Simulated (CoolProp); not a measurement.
A single-stage vapour-compression cycle with diethyl ether: evaporating at 313.15 K (dew point), condensing at 367.15 K (bubble point), superheat 5 K, subcooling 0 K, compressor efficiency 0.7, no pressure losses. Each further row changes one setting.

Values from CoolProp's reference Helmholtz-energy equation of state, Thol 2014.

| case | cooling COP | pressure ratio | discharge temperature (K) | refrigerating effect (kJ/kg) | volumetric capacity (kJ/m³) |
|---|---|---|---|---|---|
| as stated | 3.04 | 4.63 | 368.7 | 227 | 822 |
| evaporating temperature 318.15 K | 3.51 | [?] | 368.7 | 235 | 994 |
| condensing temperature 362.15 K | 3.48 | 4.11 | 364.5 | 240 | 869 |
| subcooling 5 K | [?] | 4.63 | 368.7 | 240 | 869 |
| superheat 15 K | 3.13 | 4.63 | 378.9 | 245 | 854 |
| compressor efficiency 0.6 | [?] | 4.63 | 374.6 | 227 | 822 |

Task: Some entries are withheld; supply them.

Result: 
- evaporating temperature 318.15 K, pressure ratio: 3.92
- subcooling 5 K, cooling COP: 3.22
- compressor efficiency 0.6, cooling COP: 2.61
